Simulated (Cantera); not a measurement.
An isothermal, constant-pressure homogeneous reactor starts with 1.18 % C2H4, 0.745 % O2, 98.1 % N2, equivalence ratio 4.7, at 1500 K and 10.0 bar.

Detailed kinetics in Cantera: GRI-Mech 3.0 (53 species, 325 reactions). GRI-Mech 3.0 was tuned for natural gas; its chemistry of ethylene as a main component is partial and can be far from experiment. GRI-Mech 3.0 stops at C3 and has no aromatics, soot or wall deposition, so with more carbon than oxygen in the feed, carbon stays in small species such as C2H2 where larger ones or solid carbon would form.

x: mole fraction; the columns are a selection and need not sum to one.

| t (s) | x C2H4 | x O2 | x HCN | x H2O | x CO | x N2O | x CH2O |
|---|---|---|---|---|---|---|---|
| 0.000700 | 0.00152 | 0.000711 | 9.44e-7 | 0.00380 | 0.00848 | 2.15e-8 | 1.17e-5 |
| 0.00172 | 0.000794 | 0.000374 | 9.77e-7 | 0.00402 | 0.00894 | 1.62e-8 | 4.44e-6 |
| 0.00421 | 0.000382 | 0.000184 | 9.92e-7 | 0.00414 | 0.00917 | 8.57e-9 | 1.66e-6 |
| 0.0103 | 0.000211 | 7.85e-5 | 9.98e-7 | 0.00420 | 0.00927 | 2.33e-9 | 6.01e-7 |
| 0.0253 | 0.000164 | 2.43e-5 | 1.00e-6 | 0.00421 | 0.00930 | 2.48e-10 | 1.81e-7 |
| 0.0622 | 0.000159 | 3.09e-6 | 1.00e-6 | 0.00417 | 0.00929 | 1.94e-11 | 3.75e-8 |
| 0.153 | 0.000161 | 3.05e-8 | 1.00e-6 | 0.00407 | 0.00924 | <1e-12 | 1.69e-8 |
| 0.374 | 0.000167 | <1e-12 | 1.00e-6 | 0.00386 | 0.00915 | <1e-12 | 1.52e-8 |
| 0.918 | 0.000176 | <1e-12 | 9.99e-7 | 0.00356 | 0.00911 | <1e-12 | 1.28e-8 |
| 2.25 | 0.000184 | <1e-12 | 9.92e-7 | … | 0.00939 | <1e-12 | 1.01e-8 |
| 5.52 | 0.000188 | <1e-12 | 9.76e-7 | … | 0.0101 | <1e-12 | 7.08e-9 |
| 13.5 | 0.000187 | <1e-12 | 9.50e-7 | … | 0.0114 | <1e-12 | 4.15e-9 |
| 33.2 | 0.000181 | <1e-12 | 9.30e-7 | … | 0.0130 | <1e-12 | 2.14e-9 |
| 81.5 | 0.000172 | <1e-12 | 9.89e-7 | … | 0.0142 | <1e-12 | 1.30e-9 |
| 200 | 0.000169 | <1e-12 | 1.27e-6 | … | 0.0146 | <1e-12 | 1.11e-9 |

Task: Some entries are withheld; supply them.

Result: 
- 2.25, x H2O: 0.00324
- 5.52, x H2O: 0.00278
- 13.5, x H2O: 0.00199
- 33.2, x H2O: 0.00102
- 81.5, x H2O: 0.000265
- 200, x H2O: 1.38e-5
